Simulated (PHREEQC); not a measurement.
Solution (25 °C): 3.7 mmol/kgw H3BO3 and 2.6 mmol/kgw Na2CO3. Closed to the air; pH follows from the charge balance.

All values are PHREEQC results (Pitzer model, pitzer.dat), not measurements.

### Question
Give the saturation index SI = log(IAP/K) of NaBO2:4H2O (NaBO2:4H2O), Nahcolite (NaHCO3), Boric_acid,s (B(OH)3), before anything precipitates. Which could form?

### Answer
NaBO2:4H2O -5.33; Nahcolite -4.57; Boric_acid,s -2.80. All of them are undersaturated. (pH 9.39.)
